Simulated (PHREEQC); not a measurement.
Consider water at 25 °C with 1.4 mmol/kgw NaAsO2 and 8.7 mmol/kgw NaCl. Closed to the air; pH follows from the charge balance.

Equilibrium calculation in PHREEQC: ion-association model, wateq4f.dat.

| quantity | before | after |
|---|---|---|
| pH | 10.08 | 6.00 |
| ionic strength (mol/kgw) | 0.0101 | 0.00870 |

**Question.** Name the change that produced these shifts.
(A) NaAsO2 replaced by NaAlO2 at the same molality
(B) diluted 100-fold with water
(C) NaAsO2 replaced by H3AsO3 at the same molality
(D) NaAsO2 from 0.0014 to 0.00014 mol/kgw
(E) NaCl from 0.0087 to 0.00087 mol/kgw

**Answer.** C, NaAsO2 replaced by H3AsO3 at the same molality

Precipitation was switched off in this run.
